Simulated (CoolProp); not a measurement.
A single-stage vapour-compression cycle with the fluid: evaporating at 207.15 K (dew point), condensing at 247.15 K (bubble point), superheat 10 K, subcooling 0 K, compressor efficiency 0.7, no pressure losses. The same conditions are run with several fluids, on thermodynamics alone (safety and materials aside).

Values from CoolProp's reference Helmholtz-energy equation of state of each fluid (R143a: Lemmon and Jacobsen 2000; chlorine: Thol 2021; propylene: Lemmon 2013; fluoroethane (R161): Wu 2012; R1123: Akasaka 2020; R115: Lemmon 2016).

| fluid | cooling COP | pressure ratio | discharge temperature (K) | refrigerating effect (kJ/kg) | volumetric capacity (kJ/m³) |
|---|---|---|---|---|---|
| R143a | 3.06 | 6.64 | 295.7 | 194 | 349 |
| chlorine | 2.89 | 7.38 | 413.0 | 271 | 206 |
| propylene | 3.08 | 6.10 | 308.4 | 383 | 366 |
| fluoroethane (R161) | 3.06 | 7.53 | 327.4 | 386 | 231 |
| R1123 | 3.00 | 5.91 | 300.9 | 183 | 673 |
| R115 | 3.03 | 6.92 | 273.3 | 104 | 230 |
